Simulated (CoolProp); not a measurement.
A single-stage vapour-compression cycle with the fluid: evaporating at 220.15 K (dew point), condensing at 242.15 K (bubble point), superheat 10 K, subcooling 8 K, compressor efficiency 0.8, no pressure losses. The same conditions are run with several fluids, on thermodynamics alone (safety and materials aside).

Values from CoolProp's reference Helmholtz-energy equation of state of each fluid (chlorine: Thol 2021; fluoroethane (R161): Wu 2012; R152A: Outcalt 1996; hydrogen sulfide: Lemmon 2006; R1234ze(E): Thol 2016; R410A: Lemmon 2003). Blends and air are pseudo-pure fits.

Task: Rank chlorine, fluoroethane (R161), R152A, hydrogen sulfide, R1234ze(E), R410A by cooling COP, highest first.

Result: R1234ze(E) (7.75), R152A (7.58), fluoroethane (R161) (7.54), R410A (7.47), hydrogen sulfide (7.28), chlorine (7.22)

```tsv
fluid	pressure ratio	discharge temperature (K)	refrigerating effect (kJ/kg)	volumetric capacity (kJ/m³)
chlorine	2.86	315.9	289	437
fluoroethane (R161)	2.88	282.3	424	510
R152A	3.20	280.1	341	275
hydrogen sulfide	2.53	303.6	520	1380
R1234ze(E)	3.33	264.5	204	215
R410A	2.78	279.7	263	961
```
